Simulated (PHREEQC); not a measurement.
Part of a PHREEQC output (ion-association model, phreeqc.dat) (species under 1e-09 mol/kgw left out):

```
Initial solution 1.

-----------------------------Solution composition------------------------------

	Elements           Molality       Moles

	K                 7.800e-03   7.800e-03
	P                 2.600e-03   2.600e-03

----------------------------Description of solution----------------------------

                                       pH  =  10.253      Charge balance
                                       pe  =   4.000
    Specific Conductance (µS/cm,  65°C)  = 2520
                        Density (g/cm³)  =   0.98106
                               Volume (L)  =   1.01992
                        Activity of water  =   1.000
                 Ionic strength (mol/kgw)  =   1.050e-02
                       Mass of water (kg)  =   1.000e+00
                 Total alkalinity (eq/kg)  =   5.200e-03
                       Temperature (°C)  =  65.00
                  Electrical balance (eq)  =  -1.653e-18
 Percent error, 100*(Cat-|An|)/(Cat+|An|)  =  -0.00
                               Iterations  =   8
                                  Total H  = 1.110175e+02
                                  Total O  = 5.551914e+01

----------------------------Distribution of species----------------------------

                                               Log       Log       Log    mole V
   Species          Molality    Activity  Molality  Activity     Gamma  cm³/mol

   OH-             2.528e-03   2.251e-03    -2.597    -2.648    -0.050     -3.97
   H2O             5.551e+01   9.998e-01     1.744    -0.000     0.000     18.37
K             7.800e-03
   K+              7.776e-03   6.925e-03    -2.109    -2.160    -0.050      9.87
   KHPO4-          2.417e-05   2.165e-05    -4.617    -4.664    -0.048     36.07
P             2.600e-03
   HPO4-2          2.501e-03   1.604e-03    -2.602    -2.795    -0.193      4.63
   PO4-3           7.340e-05   2.620e-05    -4.134    -4.582    -0.447    -27.40
   KHPO4-          2.417e-05   2.165e-05    -4.617    -4.664    -0.048     36.07
   H2PO4-          1.321e-06   1.183e-06    -5.879    -5.927    -0.048     32.09

------------------------------Saturation indices-------------------------------

  Phase               SI** log IAP   log K(338 K,   1 atm)

  H2(g)           -28.67    -31.81   -3.14  H2
  H2O(g)           -0.61     -0.00    0.61  H2O
  O2(g)           -14.30    -17.38   -3.08  O2

**For a gas, SI = log10(fugacity). Fugacity = pressure * phi / 1 atm.
  For ideal gases, phi = 1.
```

**Question.** What share of the P does its main species hold, and what mean charge does dissolved P carry?

**Answer.** HPO4-2 holds 96 % of the P; over all its species the charge per P is -2.02.

No solid was allowed to form. Away from 25 °C the constants follow the database's enthalpies or fits; those with neither stay at their 25 °C values. Rows of some solids may be left out of the saturation table. The pe isn't typed and stays at its default of 4, so the indices of metals, sulfur and redox gases mean little. Solids whose constants lack an enthalpy keep their 25 °C log K in the table.
